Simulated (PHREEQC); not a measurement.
Make-up at 70 °C: 2.6 mmol/kgw Na2S, 23 mmol/kgw HCl and 1.8 mmol/kgw NaAsO2. Closed to the air; pH follows from the charge balance.

All values are PHREEQC results (ion-association model, wateq4f.dat), not measurements.

```
Quantity                  Result
----------------  --------------
pH                          1.84
ionic strength    0.0234 mol/kgw
total alkalinity    -16.0 meq/kg
```

```csv
species,molality,activity,log γ
Cl-,0.0230,0.0195,-0.072
H+,0.0164,0.0144,-0.058
Na+,0.00700,0.00597,-0.069
H3AsO3,0.000505,0.000508,0.002
As3S4(HS)2-,0.000430,0.000367,-0.068
H2S,1.93e-5,1.94e-5,0.002
H4AsO3+,4.25e-6,3.62e-6,-0.070
AsS(OH)(HS)-,1.22e-6,1.04e-6,-0.068
```

No solid was allowed to form. Complexes and solids missing from the database can't appear. Away from 25 °C the constants follow the database's enthalpies or fits; those with neither stay at their 25 °C values. The polysulfide entries of wateq4f.dat were taken out for this run.
